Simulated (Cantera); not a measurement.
Input: 1 mol TiN, 0.76 mol O2, 1.5 mol H2, held at 1073 K.

Points: P (Pa) = 1, 3.6, 13, 46, 170, 600, 2200, 7700, 28000, 100000.

Cantera's Mixture.equilibrate('TP', solver="vcs", rtol=1e-11, max_steps=5000) on the NASA tables stopped like this:

```
*******************************************************************************
CanteraError thrown by VCS_SOLVE::solve_tp_inner:
vcs_solve_TP: ERROR on step change wt[32:Ti4O7(s)]: -1.3877787807814457e-17 < 0.0
*******************************************************************************
```

Q: What got this run through?

A: One answer among several that fit: The failure is numerical, not chemical. The same input converged with solver="gibbs", rtol=1e-10, max_steps=50000, and the result passed a check of the equilibrium conditions:
```
log10 of partial pressures in bar; condensed amounts in mol
      P/Pa        H2        N2       H2O       NH3         H    TiN(s)  TiO2(ru)  Ti3O5(b)  Ti4O7(s)
         1    -5.115    -5.632   -10.015   -13.921   -10.411   0.08801         0     0.304         0
       3.6    -4.559    -5.076    -9.292   -12.808   -10.133   0.08802         0     0.304         0
        13    -3.996    -4.535    -8.568   -11.694    -9.852    0.1315         0         0    0.2171
        46    -3.448    -3.986    -7.862   -10.596    -9.577    0.1315         0         0    0.2171
       170    -2.880    -3.418    -7.133    -9.461    -9.294    0.1315         0         0    0.2171
       600    -2.332    -2.871    -6.428    -8.365    -9.020    0.1315         0         0    0.2171
      2200    -1.768    -2.306    -5.703    -7.237    -8.738    0.1315         0         0    0.2171
      7700    -1.224    -1.762    -5.003    -6.149    -8.466    0.1316         0         0    0.2171
   2.8e+04    -0.651    -1.247    -4.287    -5.032    -8.179    0.2402    0.7598         0         0
     1e+05    -0.098    -0.695    -3.596    -3.926    -7.903    0.2402    0.7598         0         0
```

The gas is ideal and each condensed phase is pure. Mutual solubility and eutectic melting of coexisting phases are not modelled. TiN: taken at fixed stoichiometry. Condensed phases not in the tables: Magnéli phases beyond Ti4O7.
